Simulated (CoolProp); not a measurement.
A single-stage vapour-compression cycle with the fluid: evaporating at 250.15 K (dew point), condensing at 286.15 K (bubble point), superheat 0 K, subcooling 8 K, compressor efficiency 0.65, no pressure losses. The same conditions are run with several fluids, on thermodynamics alone (safety and materials aside).

Values from CoolProp's reference Helmholtz-energy equation of state of each fluid (sulfur dioxide: Gao 2016; R1233zd(E): Akasaka 2022; R236FA: Pan 2012; CF3OCH3 (HFE-143m): Akasaka 2012; R227EA: Lemmon 2016; R22: Kamei 1995).

```tsv
fluid	cooling COP	pressure ratio	discharge temperature (K)	refrigerating effect (kJ/kg)	volumetric capacity (kJ/m³)
sulfur dioxide	4.04	4.70	392.1	363	623
R1233zd(E)	4.22	5.25	309.8	182	182
R236FA	4.11	4.74	296.0	137	385
CF3OCH3 (HFE-143m)	4.12	3.83	304.3	175	923
R227EA	4.01	4.11	289.3	104	666
R22	4.10	3.41	328.5	190	1830
```
